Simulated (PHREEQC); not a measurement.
Dissolve 0.0047 mol KOH and 0.0097 mol Na2SiO3 per kg of water at 20 °C. Closed to the air; pH follows from the charge balance.

Computed with PHREEQC (ion-association model, phreeqc.dat).

Problem. Give the saturation index SI = log(IAP/K) of SiO2(a) (SiO2), Chalcedony (SiO2), Quartz (SiO2), before anything precipitates. Which could form?

Solution. SiO2(a) -1.69; Chalcedony -0.83; Quartz -0.39. All of them are undersaturated. (pH 12.22.)
